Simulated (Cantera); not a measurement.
Thermodynamics of silicon carbide growth, feed SiHCl3 + C2H2 + H2

Feed: 1 mol SiHCl3, a varied amount of C2H2, 30 mol H2, held at 5.30 mbar.

These are equilibrium values from Cantera (NASA tables, ideal gas, pure condensed phases), not measurements of a reactor. Candidate condensed phases: C, C6H6, C7H8, C8H18, Si, SiC; 109 gas species. Mutual solubility and eutectic melting of coexisting phases are not modelled. The tables' values for SiCl3 are old estimates. Rates play no part.

Q: Map the stable condensed phases over T = 925, 1075, 1225, 1375, 1525, 1675, 1825, 1975, 2125, 2275, 2425, 2575 K and n(C2H2) in mol = 0.076, 0.11, 0.16, 0.24, 0.35, 0.51, 0.75.

A: 
```
T in K \ n(C2H2) in mol
         0.076  0.11  0.16  0.24  0.35  0.51  0.75
   2575      A     A     A     A     A     A     B
   2425      A     A     A     A     A     B     B
   2275      A     A     A     C     C     C     C
   2125      D     D     D     D     D     C     C
   1975      E     E     E     D     D     C     C
   1825      E     E     E     E     D     C     C
   1675      E     E     E     E     D     C     C
   1525      E     E     E     E     D     C     C
   1375      E     E     E     E     D     C     C
   1225      E     E     E     E     D     C     C
   1075      E     E     E     E     D     C     C
    925      E     E     D     D     D     C     C
```
A: gas only; B: C; C: C + SiC; D: SiC; E: Si + SiC.
